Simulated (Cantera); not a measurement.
A perfectly stirred reactor is fed with C2H4 : O2 : N2 = 1 : 3.95 : 38.7 (molar parts), equivalence ratio 0.76, at 3.55 atm; it is adiabatic with a 698 K inlet, and is followed from long to short residence time, starting on the burning branch (τ in s: 0.087, 0.038, 0.016, 0.0069, 0.003, 0.0013, 0.00055, 0.00024, 0.0001, 4.4e-05, 1.9e-05, 8.1e-06).

Computed with Cantera and GRI-Mech 3.0 (53 species, 325 reactions). GRI-Mech 3.0 was tuned for natural gas; its chemistry of ethylene as a main component is partial and can be far from experiment.

Q: Predict: blow-out, bracketed by the residence times tried; x(C2H4) at τ = 87.0 ms; x(O2) at τ = 87.0 ms; x(CO) at τ = 87.0 ms; x(CH2O) at τ = 87.0 ms; x(HCN) at τ = 87.0 ms; x(C2H4) at τ = 0.550 ms; x(O2) at τ = 0.550 ms; x(CO) at τ = 0.550 ms; x(CH2O) at τ = 0.550 ms; x(HCN) at τ = 0.550 ms.

A: 
```
Item                                                                            Result
------------------------------------------------  ------------------------------------
blow-out, bracketed by the residence times tried  burning at 0.550 ms, out at 0.240 ms
x(C2H4) at τ = 87.0 ms                                                         7.11e-6
x(O2) at τ = 87.0 ms                                                            0.0219
x(CO) at τ = 87.0 ms                                                          0.000305
x(CH2O) at τ = 87.0 ms                                                         3.96e-7
x(HCN) at τ = 87.0 ms                                                          8.39e-9
x(C2H4) at τ = 0.550 ms                                                       0.000166
x(O2) at τ = 0.550 ms                                                           0.0269
x(CO) at τ = 0.550 ms                                                          0.00870
x(CH2O) at τ = 0.550 ms                                                        1.84e-5
x(HCN) at τ = 0.550 ms                                                         1.29e-7
```
